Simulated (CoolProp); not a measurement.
A single-stage vapour-compression cycle with CF3OCH3 (HFE-143m): evaporating at 306.15 K (dew point), condensing at 337.15 K (bubble point), superheat 8 K, subcooling 2 K, compressor efficiency 0.9, no pressure losses. Each further row changes one setting.

The numbers come from the reference Helmholtz-energy equation of state, Akasaka 2012 in CoolProp.

```
case                              cooling COP  pressure ratio  discharge temperature (K)  refrigerating effect (kJ/kg)  volumetric capacity (kJ/m³)
--------------------------------  -----------  --------------  -------------------------  ----------------------------  ---------------------------
as stated                                   ?            2.17                      346.3                           134                         4410
evaporating temperature 311.15 K         8.97            1.90                          ?                           137                            ?
condensing temperature 332.15 K          8.96            1.94                      341.1                           142                         4680
subcooling 7 K                              ?            2.17                      346.3                           142                         4680
superheat 18 K                           7.35            2.17                      355.7                           145                            ?
compressor efficiency 0.8                6.41            2.17                          ?                           134                         4410
```

**Question.** What belongs in the gaps?

**Answer.** 
- as stated, cooling COP: 7.21
- evaporating temperature 311.15 K, discharge temperature (K): 346.1
- evaporating temperature 311.15 K, volumetric capacity (kJ/m³): 5180
- subcooling 7 K, cooling COP: 7.66
- superheat 18 K, volumetric capacity (kJ/m³): 4520
- compressor efficiency 0.8, discharge temperature (K): 348.0
